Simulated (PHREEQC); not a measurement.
1.1 g of hydrous ferric oxide (600 m²/g; 0.2 weak and 0.005 strong sites per Fe, Dzombak-Morel constants, diffuse double layer) in 1 kg of water with 0.005 mol/kgw of an inert sodium salt and 0.018 mmol/kgw CdCl2 and 4.1 mmol/kgw MgCl2, at 25 °C; the pH is set by adding NaOH or the inert anion's acid. O2 is buffered at 0.21 atm. CO2 from the air is kept out. Precipitation was switched off in this run.

Computed with PHREEQC (ion-association model, wateq4f.dat).

```
pH   Cd sorbed (%)  Mg sorbed (%)  surface charge σ (C/m²)  surface potential ψ (mV)
---  -------------  -------------  -----------------------  ------------------------
3              0.0            0.0                    0.340                       191
3.5            0.0            0.0                    0.301                       186
4              0.0            0.0                    0.246                       176
4.5            0.2            0.0                    0.187                       163
5              1.4            0.0                    0.135                       147
5.5            9.6            0.0                    0.093                       128
6.5           83.3            0.3                    0.039                        85
7             97.2            2.3                    0.024                        63
7.5           99.4            9.5                    0.018                        51
8             99.8           19.1                    0.016                        47
8.5           99.9           26.2                    0.015                        46
9             99.9           29.7                    0.015                        45
```

The oxide is taken as insoluble; below pH 4 it would dissolve.
